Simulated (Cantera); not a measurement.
Equilibrium for metals in furnace atmospheres: Fe + NH₃ + CO + H₂S

A closed system holds: 1 mol Fe, 0.11 mol NH₃, 0.4 mol CO, 2.6 mol H₂S, at 0.150 bar.

Equilibrium computed with Cantera from the NASA thermochemical tables; the gas is ideal and each condensed phase is pure. Candidate condensed phases: C, C₆H₆, C₇H₈, C₈H₁₈, Fe, Fe(CO)₅, FeO, Fe(OH)₂, Fe(OH)₃, FeS, FeSO₄, FeS₂, Fe₂O₃, Fe₂(SO₄)₃, Fe₃O₄, H₂O, H₂SO₄, S; 154 gas species. FeS: taken at fixed stoichiometry. Gases not in the tables: S₃ to S₇. Rates play no part.

```
T (K)  log p H₂  log p H₂S  log p S₂  log p CO  log p N₂  log p SH  log p H₂O  log p CO₂  n C(graphite)  n FeS(s)  n FeS(l)
-----  --------  ---------  --------  --------  --------  --------  ---------  ---------  -------------  --------  --------
898       -1.28      -1.12     -5.02     -1.85     -2.58     -6.68      -2.72      -2.93         0.0440      1.00         0
973       -1.26      -1.14     -4.28     -1.77     -2.59     -5.96      -3.24      -3.54        0.00106      1.00         0
1048      -1.25      -1.14     -3.62     -1.77     -2.59     -5.34      -3.30      -3.74              0      1.00         0
1123      -1.24      -1.15     -3.06     -1.77     -2.59     -4.81      -3.26      -3.82              0      1.00         0
1198      -1.22      -1.18     -2.62     -1.77     -2.60     -4.36      -3.23      -3.92              0      1.00         0
1273      -1.20      -1.22     -2.30     -1.78     -2.61     -4.00      -3.24      -4.04              0      1.00         0
1348      -1.16      -1.28     -2.08     -1.78     -2.62     -3.70      -3.28      -4.19              0      1.00         0
1423      -1.13      -1.36     -1.93     -1.79     -2.63     -3.46      -3.33      -4.35              0      1.00         0
1498      -1.10      -1.45     -1.83     -1.79     -2.64     -3.26      -3.40      -4.50              0         0      1.00
1573      -1.08      -1.54     -1.76     -1.80     -2.65     -3.09      -3.47      -4.66              0         0     1.000
1648      -1.06      -1.64     -1.71     -1.81     -2.65     -2.94      -3.55      -4.80              0         0     1.000
1723      -1.05      -1.73     -1.67     -1.81     -2.66     -2.81      -3.62      -4.93              0         0     1.000
1798      -1.04      -1.82     -1.65     -1.81     -2.67     -2.70      -3.69      -5.05              0         0     1.000
```
log p: log10 of the partial pressure in bar; n: condensed amount in mol.

From 898 K to 973 K the condensed part is C(graphite) + FeS(s). From 1048 K to 1423 K the condensed part is FeS(s). From 1498 K to 1798 K the condensed part is FeS(l).
